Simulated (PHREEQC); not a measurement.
Predominance of Cd at 25 °C: total Cd 8e-07 mol/kgw, in an inert sodium salt; pH is set by adding NaOH or an inert acid, and the ionic strength runs from 0.0010 to 0.53 mol/kgw over the map. No CO2 enters from the air. The second axis is log10 of total C(4) in mol/kgw; Cd is present as Cd, under 0.21 atm of O2. The run lets Cd(OH)2, Otavite precipitate or redissolve, and no other solid.  Each point names the form that holds most of the Cd.

Equilibrium calculation in PHREEQC: ion-association model, wateq4f.dat.

**Question.** At log total C(4) = -1, how does the predominant form change with pH (grid from 4 to 13, step 0.75)?

**Answer.** Cd+2 at pH 4 to 6.25; Otavite (solid) at pH 7 to 11.5; Cd(OH)2 (solid) at pH 12.25; Cd(OH)3- at pH 13.

**Question.** At log total C(4) = -5.58, how does the predominant form change with pH (grid from 4 to 13, step 0.75)?

**Answer.** Cd+2 at pH 4 to 10; Cd(OH)2 (solid) at pH 10.75 to 12.25; Cd(OH)3- at pH 13.

Phases and species missing from the database can't appear, and slow reactions may keep a real system off this map.
